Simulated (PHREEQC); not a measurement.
PHREEQC input (ion-association model, phreeqc.dat):

```
SOLUTION 1
  temp 60
  units mol/kgw
  pH 7 charge
  S(6) 0.064
  Mg 0.064
  Cl 0.000108
  Sr 5.4e-05
END
```

Output (species under 1e-12 mol/kgw left out):

```
Initial solution 1.

-----------------------------Solution composition------------------------------

	Elements           Molality       Moles

	Cl                1.080e-04   1.080e-04
	Mg                6.400e-02   6.400e-02
	S(6)              6.400e-02   6.400e-02
	Sr                5.400e-05   5.400e-05

----------------------------Description of solution----------------------------

                                       pH  =   6.323      Charge balance
                                       pe  =   4.000
    Specific Conductance (µS/cm,  60°C)  = 8295
                        Density (g/cm³)  =   0.99062
                               Volume (L)  =   1.01725
                        Activity of water  =   0.999
                 Ionic strength (mol/kgw)  =   9.525e-02
                       Mass of water (kg)  =   1.000e+00
                 Total alkalinity (eq/kg)  =  -5.354e-17
                       Temperature (°C)  =  60.00
                  Electrical balance (eq)  =  -6.025e-14
 Percent error, 100*(Cat-|An|)/(Cat+|An|)  =  -0.00
                               Iterations  =  11
                                  Total H  = 1.110124e+02
                                  Total O  = 5.576222e+01

----------------------------Distribution of species----------------------------

                                               Log       Log       Log    mole V
   Species          Molality    Activity  Molality  Activity     Gamma  cm³/mol

   H+              5.807e-07   4.749e-07    -6.236    -6.323    -0.087      0.00
   OH-             2.699e-07   2.030e-07    -6.569    -6.693    -0.124     -3.49
   H2O             5.551e+01   9.985e-01     1.744    -0.001     0.000     18.32
Cl            1.080e-04
   Cl-             1.080e-04   8.175e-05    -3.967    -4.088    -0.121     18.41
Mg            6.400e-02
   MgSO4           4.020e-02   4.109e-02    -1.396    -1.386     0.010      6.72
   Mg+2            2.380e-02   9.240e-03    -1.624    -2.034    -0.411    -22.28
   MgOH+           1.505e-06   1.193e-06    -5.822    -5.923    -0.101     (0)
S(6)          6.400e-02
   MgSO4           4.020e-02   4.109e-02    -1.396    -1.386     0.010      6.72
   SO4-2           2.377e-02   8.467e-03    -1.624    -2.072    -0.448     17.45
   SrSO4           2.523e-05   2.579e-05    -4.598    -4.588     0.010     25.11
   HSO4-           1.195e-06   9.206e-07    -5.923    -6.036    -0.113     41.73
Sr            5.400e-05
   Sr+2            2.877e-05   1.080e-05    -4.541    -4.966    -0.425    -17.73
   SrSO4           2.523e-05   2.579e-05    -4.598    -4.588     0.010     25.11
   SrOH+           1.505e-12   1.165e-12   -11.823   -11.934    -0.111     (0)

------------------------------Saturation indices-------------------------------

  Phase               SI** log IAP   log K(333 K,   1 atm)

  Celestite        -0.17     -7.04   -6.87  SrSO4
  H2(g)           -20.79    -23.93   -3.14  H2
  H2O(g)           -0.71     -0.00    0.71  H2O
  O2(g)           -31.34    -34.41   -3.06  O2

**For a gas, SI = log10(fugacity). Fugacity = pressure * phi / 1 atm.
  For ideal gases, phi = 1.
```

Precipitation was switched off in this run. At this temperature some constants are extrapolated from 25 °C, and those without enthalpy data are left unchanged. Rows of some solids may be left out of the saturation table. The pe isn't typed and stays at its default of 4, so the indices of metals, sulfur and redox gases mean little. Solids whose constants lack an enthalpy keep their 25 °C log K in the table.
